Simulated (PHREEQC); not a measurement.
Part of a PHREEQC output (ion-association model, phreeqc.dat) (species under 1e-09 mol/kgw left out):

```
Initial solution 1.

-----------------------------Solution composition------------------------------

	Elements           Molality       Moles

	F                 2.850e-02   2.850e-02
	K                 6.500e-03   6.500e-03
	S(6)              4.100e-05   4.100e-05

----------------------------Description of solution----------------------------

                                       pH  =   2.737      Charge balance
                                       pe  =   4.000
    Specific Conductance (µS/cm,  25°C)  = 1508
                        Density (g/cm³)  =   0.99756
                               Volume (L)  =   1.00327
                        Activity of water  =   0.999
                 Ionic strength (mol/kgw)  =   8.531e-03
                       Mass of water (kg)  =   1.000e+00
                 Total alkalinity (eq/kg)  =  -2.208e-02
                       Temperature (°C)  =  25.00
                  Electrical balance (eq)  =   1.922e-11
 Percent error, 100*(Cat-|An|)/(Cat+|An|)  =   0.00
                               Iterations  =   7
                                  Total H  = 1.110345e+02
                                  Total O  = 5.550638e+01

----------------------------Distribution of species----------------------------

                                               Log       Log       Log    mole V
   Species          Molality    Activity  Molality  Activity     Gamma  cm³/mol

   H+              1.997e-03   1.834e-03    -2.700    -2.737    -0.037      0.00
   H2O             5.551e+01   9.994e-01     1.744    -0.000     0.000     18.07
F             2.850e-02
   HF              1.949e-02   1.953e-02    -1.710    -1.709     0.001     12.50
   F-              7.834e-03   7.102e-03    -2.106    -2.149    -0.043     -1.26
   HF2-            5.861e-04   5.323e-04    -3.232    -3.274    -0.042     22.12
K             6.500e-03
   K+              6.499e-03   5.894e-03    -2.187    -2.230    -0.042      9.06
   KSO4-           1.096e-06   9.985e-07    -5.960    -6.001    -0.040     34.16
S(6)          4.100e-05
   SO4-2           3.517e-05   2.411e-05    -4.454    -4.618    -0.164     14.74
   HSO4-           4.734e-06   4.299e-06    -5.325    -5.367    -0.042     40.33
   KSO4-           1.096e-06   9.985e-07    -5.960    -6.001    -0.040     34.16

------------------------------Saturation indices-------------------------------

  Phase               SI** log IAP   log K(298 K,   1 atm)

  H2(g)           -13.52    -16.62   -3.10  H2
  H2O(g)           -1.50     -0.00    1.50  H2O
  O2(g)           -56.24    -59.13   -2.89  O2

**For a gas, SI = log10(fugacity). Fugacity = pressure * phi / 1 atm.
  For ideal gases, phi = 1.
```

Question: What share of the F does its main species hold, and what mean charge does dissolved F carry?

Answer: HF holds 68 % of the F; over all its species the charge per F is -0.30.

No solid was allowed to form. Rows of some solids may be left out of the saturation table. The pe isn't typed and stays at its default of 4, so the indices of metals, sulfur and redox gases mean little. The printed conductance leaves out ions that have no diffusion coefficient in the database.
